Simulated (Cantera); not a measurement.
An adiabatic, constant-pressure homogeneous reactor starts with CH₄ : O₂ : N₂ = 1 : 1.18 : 5.41 (molar parts), at 1425 K and 668 Torr.

Detailed kinetics in Cantera: GRI-Mech 3.0 (53 species, 325 reactions).

One state of this run: T (K) = 2498; x CH₄ = 1.57e-12; x O₂ = 7.95e-5; x CH₂O = 3.27e-9; x H₂O₂ = 8.00e-9; x C₂H₄ = <1e-12; x C₂H = <1e-12; x CO₂ = 0.0221. x: mole fraction; the columns are a selection and need not sum to one.

Task: Which value of t (s) does it belong to?
A. 0.0585
B. 0.000122
C. 1.56e-5
D. 5.59e-6

Result: A, 0.0585
